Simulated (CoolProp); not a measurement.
CF3OCH3 (HFE-143m) along the isotherm 245 K: Z from the reference equation and from simpler models built on Tc = 377.9 K, pc = 3.645 MPa, ω = 0.289; each cubic takes its own stable root.

Values from CoolProp's reference Helmholtz-energy equation of state, Akasaka 2012.

```
p (MPa)   phase  reference
-------  ------  ---------
0.0228      gas     0.9882
0.0468      gas     0.9757
0.096    liquid   0.003775
0.197    liquid   0.007746
0.405    liquid    0.01592
0.831    liquid    0.03263
1.71     liquid    0.06702
```

Question: How far does each simpler model (van der Waals, Soave-Redlich-Kwong) lie from the reference over these 7 states: mean and median of the absolute difference, and the worst?

Answer: 
- van der Waals: mean 6249.9 %, median 80.4 %, worst +25812.6 % at 245 K and 0.096 MPa
- Soave-Redlich-Kwong: mean 13.5 %, median 18.6 %, worst +18.7 % at 245 K and 0.096 MPa

At some of these states van der Waals gives the other phase, because its saturation line lies elsewhere.
